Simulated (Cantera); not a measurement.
Cantera with NASA thermochemical tables; ideal gases at 1 bar, condensed phases pure. Values are per mole of reaction as written; species without (g) are pure solids or liquids, kept so even where they would boil at 1 bar.

4 CH₂Cl₂(g) + TiCl₄ ⇌ 4 CHCl₃(g) + Ti + 2 H₂(g), with ΔH° = 774.1 kJ and ΔS° = 140.5 J/K at 300 K.

**Question.** How far is the shortcut ΔG° ≈ ΔH°(300 K) − T·ΔS°(300 K) from the full temperature-dependent value at 448, 473, 498, 523, 548 K?

**Answer.** 
| T (K) | shortcut (kJ) | full (kJ) | difference (kJ) | difference in log10 K |
|---|---|---|---|---|
| 448 | 711.1 | 711.2 | -0.1 | 0.01 |
| 473 | 707.6 | 707.8 | -0.1 | 0.02 |
| 498 | 704.1 | 704.3 | -0.2 | 0.02 |
| 523 | 700.6 | 700.8 | -0.2 | 0.02 |
| 548 | 697.1 | 697.4 | -0.3 | 0.03 |
The shortcut ignores the heat-capacity change of the reaction.
